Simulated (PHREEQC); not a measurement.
Part of a PHREEQC output (ion-association model, wateq4f.dat) (species under 1e-09 mol/kgw left out):

```
Initial solution 1.

-----------------------------Solution composition------------------------------

	Elements           Molality       Moles

	B                 5.000e-03   5.000e-03
	Cl                4.200e-03   4.200e-03
	Cu(2)             2.100e-03   2.100e-03
	S(6)              2.900e-02   2.900e-02

----------------------------Description of solution----------------------------

                                       pH  =   1.529      Charge balance
                                       pe  =   4.000
                        Activity of water  =   0.999
                 Ionic strength (mol/kgw)  =   4.510e-02
                       Mass of water (kg)  =   1.000e+00
                 Total alkalinity (eq/kg)  =  -5.800e-02
                       Temperature (°C)  =  65.00
                  Electrical balance (eq)  =   2.690e-12
 Percent error, 100*(Cat-|An|)/(Cat+|An|)  =   0.00
                               Iterations  =   9
                                  Total H  = 1.110854e+02
                                  Total O  = 5.563722e+01

----------------------------Distribution of species----------------------------

                                               Log       Log       Log    mole V
   Species          Molality    Activity  Molality  Activity     Gamma  cm³/mol

   H+              3.488e-02   2.959e-02    -1.457    -1.529    -0.071      0.00
   H2O             5.551e+01   9.987e-01     1.744    -0.001     0.000     18.37
B             5.000e-03
   H3BO3           5.000e-03   5.052e-03    -2.301    -2.297     0.005     (0)
Cl            4.200e-03
   Cl-             4.153e-03   3.352e-03    -2.382    -2.475    -0.093     (0)
   CuCl+           4.661e-05   3.778e-05    -4.332    -4.423    -0.091     (0)
   CuCl2           9.853e-08   9.956e-08    -7.006    -7.002     0.005     (0)
Cu(2)         2.100e-03
   Cu+2            1.587e-03   7.447e-04    -2.800    -3.128    -0.328     (0)
   CuSO4           4.668e-04   4.716e-04    -3.331    -3.326     0.005     (0)
   CuCl+           4.661e-05   3.778e-05    -4.332    -4.423    -0.091     (0)
   CuCl2           9.853e-08   9.956e-08    -7.006    -7.002     0.005     (0)
S(6)          2.900e-02
   HSO4-           2.312e-02   1.885e-02    -1.636    -1.725    -0.089     (0)
   SO4-2           5.412e-03   2.431e-03    -2.267    -2.614    -0.347     (0)
   CuSO4           4.668e-04   4.716e-04    -3.331    -3.326     0.005     (0)

------------------------------Saturation indices-------------------------------

  Phase               SI** log IAP   log K(338 K,   1 atm)

  Antlerite       -14.17     -5.88    8.29  Cu3(OH)4SO4
  Atacamite        -9.87     -4.15    5.72  Cu2(OH)3Cl
  Brochantite     -21.30     -5.96   15.34  Cu4(OH)6SO4
  Chalcanthite     -3.23     -5.74   -2.52  CuSO4:5H2O
  Cu(OH)2          -7.39     -0.07    7.32  Cu(OH)2
  CuOCuSO4        -14.26     -5.81    8.45  CuO:CuSO4
  CuSO4            -7.18     -5.74    1.44  CuSO4
  H2(g)           -11.06    -14.36   -3.30  H2
  H2O(g)           -0.60     -0.00    0.60  H2O
  Langite         -19.31     -5.96   13.36  Cu4(OH)6SO4:H2O
  Melanothallite  -10.74     -8.08    2.66  CuCl2
  O2(g)           -49.20    -52.28   -3.08  O2
  Tenorite         -6.37     -0.07    6.30  CuO

**For a gas, SI = log10(fugacity). Fugacity = pressure * phi / 1 atm.
  For ideal gases, phi = 1.
```

Q: What share of the S does its main species hold, and what mean charge does dissolved S carry?

A: HSO4- holds 80 % of the S; over all its species the charge per S is -1.17.

Precipitation was switched off in this run. Complexes and solids missing from the database can't appear. Constants without temperature data keep their 25 °C values here. Rows of some solids may be left out of the saturation table. The pe isn't typed and stays at its default of 4, so the indices of metals, sulfur and redox gases mean little. Solids whose constants lack an enthalpy keep their 25 °C log K in the table.
